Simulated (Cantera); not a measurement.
Feed: 1 mol acetone, 2.2 mol H2, 6.8 mol N2, at 2848 K and 2.90 mbar.

Cantera equilibrium calculation (NASA polynomials, part measured and part estimated; ideal gas, pure solids and liquids). Candidate condensed phases: C, C6H6, C7H8, C8H18, H2O; 136 gas species. The feed counts by its element totals alone. Kinetics and transport are ignored.

Base state: H 0.442, N2 0.370, H2 0.0608, CO 0.0574, HCN 0.0224, C3 0.0186, CN 0.0144, C 0.00375 (mole fractions); condensed: gas only.

What changes in the equilibrium state with this change: acetone replaced by C6H6?


| species | before | after |
|---|---|---|
| H | 0.442 | 0.465 |
| N2 | 0.370 | 0.393 |
| H2 | 0.0608 | 0.0671 |
| CO | 0.0574 | 0 |
| HCN | 0.0224 | 0.0246 |
| CN | 0.0144 | 0.0151 |
| C3 | 0.0186 | 0.0195 |
| C4H2 | 3.64e-5 | 4.27e-5 |
| C2H2 (acetylene) | 0.00230 | 0.00262 |
| HNC | 0.00372 | 0.00410 |
| C(graphite), mol | 0 | 4.00 |

What changes in the equilibrium state with this change: acetone replaced by C2H4?


```csv
species,before,after
N2,0.370,0.443
H,0.442,0.426
H2,0.0608,0.0565
CO,0.0574,0
CN,0.0144,0.0160
HCN,0.0224,0.0240
C3,0.0186,0.0195
C2N2,0.000174,0.000215
CNC,2.05e-5,2.31e-5
N,5.60e-5,6.13e-5
C5,0.000203,0.000219
"C(graphite), mol",0,0.231
```

What changes in the equilibrium state with this change: 0.84 mol H2S added?


```json
[
 {"species": "H", "before": "0.442", "after": "0.463"},
 {"species": "N2", "before": "0.370", "after": "0.334"},
 {"species": "H2", "before": "0.0608", "after": "0.0665"},
 {"species": "CS", "before": "0", "after": "0.0409"},
 {"species": "C3", "before": "0.0186", "after": "0.00731"},
 {"species": "CN", "before": "0.0144", "after": "0.0101"},
 {"species": "HCN", "before": "0.0224", "after": "0.0163"},
 {"species": "CO", "before": "0.0574", "after": "0.0512"},
 {"species": "S", "before": "0", "after": "0.00209"},
 {"species": "SH", "before": "0", "after": "4.88e-5"},
 {"species": "C5", "before": "0.000203", "after": "4.29e-5"},
 {"species": "C4", "before": "3.92e-5", "after": "1.13e-5"},
 {"species": "C4H2", "before": "3.64e-5", "after": "1.15e-5"}
]
```
Further candidate phases: H2SO4, S.
